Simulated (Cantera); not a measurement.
A closed system holds: 1 mol C₂H₂, 0.068 mol O₂, 8.4 mol N₂, at 18.8 Torr.

Equilibrium computed with Cantera from the NASA thermochemical tables; the gas is ideal and each condensed phase is pure. Candidate condensed phases: C, C₆H₆, C₇H₈, C₈H₁₈, H₂O; 136 gas species. Kinetics and transport are ignored.

### Question
What share of the C ends up in condensed phases as a function of T (K), at 950, 1100, 1250, 1400, 1550, 1700, 1850, 2000, 2150, 2300, 2450, 2600?

### Answer
| T (K) | C condensed (%) | as |
|---|---|---|
| 950 | 93.2 | C(graphite) |
| 1100 | 93.2 | C(graphite) |
| 1250 | 93.2 | C(graphite) |
| 1400 | 93.1 | C(graphite) |
| 1550 | 93.0 | C(graphite) |
| 1700 | 92.6 | C(graphite) |
| 1850 | 92.0 | C(graphite) |
| 2000 | 90.9 | C(graphite) |
| 2150 | 89.2 | C(graphite) |
| 2300 | 86.8 | C(graphite) |
| 2450 | 83.7 | C(graphite) |
| 2600 | 80.0 | C(graphite) |
